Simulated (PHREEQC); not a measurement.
PHREEQC input (ion-association model, wateq4f.dat):

```
SOLUTION 1
  temp 25
  units mol/kgw
  pH 7 charge
  Cl 0.420186
  Cu(2) 0.21
  Fe(3) 6.2e-05
END
```

Output (species under 1e-10 mol/kgw left out):

```
Initial solution 1.

-----------------------------Solution composition------------------------------

	Elements           Molality       Moles

	Cl                4.202e-01   4.202e-01
	Cu(2)             2.100e-01   2.100e-01
	Fe(3)             6.200e-05   6.200e-05

----------------------------Description of solution----------------------------

                                       pH  =   3.986      Charge balance
                                       pe  =   4.000
                        Activity of water  =   0.990
                 Ionic strength (mol/kgw)  =   5.404e-01
                       Mass of water (kg)  =   1.000e+00
                 Total alkalinity (eq/kg)  =  -1.240e-04
                       Temperature (°C)  =  25.00
                  Electrical balance (eq)  =   4.242e-14
 Percent error, 100*(Cat-|An|)/(Cat+|An|)  =   0.00
                               Iterations  =   8
                                  Total H  = 1.110127e+02
                                  Total O  = 5.550635e+01

----------------------------Distribution of species----------------------------

                                               Log       Log       Log    mole V
   Species          Molality    Activity  Molality  Activity     Gamma  cm³/mol

   H+              1.357e-04   1.034e-04    -3.867    -3.986    -0.118      0.00
   OH-             1.531e-10   9.589e-11    -9.815   -10.018    -0.203     (0)
   H2O             5.551e+01   9.901e-01     1.744    -0.004     0.000     18.07
Cl            4.202e-01
   Cl-             3.738e-01   2.385e-01    -0.427    -0.622    -0.195     (0)
   CuCl+           4.048e-02   2.610e-02    -1.393    -1.583    -0.191     (0)
   CuCl2           2.952e-03   3.343e-03    -2.530    -2.476     0.054     (0)
   CuCl3-          4.389e-06   2.829e-06    -5.358    -5.548    -0.191     (0)
   FeCl+2          3.332e-06   6.971e-07    -5.477    -6.157    -0.679     (0)
   FeCl2+          1.010e-06   7.427e-07    -5.996    -6.129    -0.133     (0)
   CuCl4-2         1.616e-08   3.382e-09    -7.791    -8.471    -0.679     (0)
   FeCl3           1.564e-08   1.772e-08    -7.806    -7.752     0.054     (0)
Cu(2)         2.100e-01
   Cu+2            1.665e-01   4.065e-02    -0.779    -1.391    -0.612     (0)
   CuCl+           4.048e-02   2.610e-02    -1.393    -1.583    -0.191     (0)
   CuCl2           2.952e-03   3.343e-03    -2.530    -2.476     0.054     (0)
   Cu2(OH)2+2      2.266e-05   6.633e-06    -4.645    -5.178    -0.534     (0)
   CuOH+           6.040e-06   3.893e-06    -5.219    -5.410    -0.191     (0)
   CuCl3-          4.389e-06   2.829e-06    -5.358    -5.548    -0.191     (0)
   Cu(OH)2         6.880e-08   7.791e-08    -7.162    -7.108     0.054     (0)
   CuCl4-2         1.616e-08   3.382e-09    -7.791    -8.471    -0.679     (0)
Fe(3)         6.200e-05
   FeOH+2          2.860e-05   5.985e-06    -4.544    -5.223    -0.679     (0)
   Fe(OH)2+        2.761e-05   1.898e-05    -4.559    -4.722    -0.163     (0)
   FeCl+2          3.332e-06   6.971e-07    -5.477    -6.157    -0.679     (0)
   Fe+3            1.120e-06   9.678e-08    -5.951    -7.014    -1.063     (0)
   FeCl2+          1.010e-06   7.427e-07    -5.996    -6.129    -0.133     (0)
   Fe2(OH)2+4      1.314e-07   9.641e-10    -6.882    -9.016    -2.134     (0)
   Fe(OH)3         2.068e-08   2.342e-08    -7.684    -7.630     0.054     (0)
   FeCl3           1.564e-08   1.772e-08    -7.806    -7.752     0.054     (0)
   Fe3(OH)4+5      8.268e-09   3.823e-12    -8.083   -11.418    -3.335     (0)

------------------------------Saturation indices-------------------------------

  Phase               SI** log IAP   log K(298 K,   1 atm)

  Atacamite         1.20      8.54    7.34  Cu2(OH)3Cl
  Cu(OH)2          -2.07      6.57    8.64  Cu(OH)2
  Fe(OH)2.7Cl.3     6.59      3.55   -3.04  Fe(OH)2.7Cl0.3
  Fe(OH)3(a)        0.04      4.93    4.89  Fe(OH)3
  Goethite          5.93      4.93   -1.00  FeOOH
  H2(g)           -15.97    -19.12   -3.15  H2
  H2O(g)           -1.51     -0.00    1.51  H2O
  Hematite         13.88      9.87   -4.01  Fe2O3
  Maghemite         3.49      9.87    6.39  Fe2O3
  Melanothallite   -6.37     -2.64    3.73  CuCl2
  O2(g)           -51.25    -54.15   -2.89  O2
  Tenorite         -1.04      6.58    7.62  CuO

**For a gas, SI = log10(fugacity). Fugacity = pressure * phi / 1 atm.
  For ideal gases, phi = 1.
```

This is a speciation only: nothing precipitates in the calculation. Examples of supersaturated solids here: Atacamite, Hematite (slow to form). Others may be too. Complexes and solids missing from the database can't appear. Rows of some solids may be left out of the saturation table. The pe isn't typed and stays at its default of 4, so the indices of metals, sulfur and redox gases mean little.
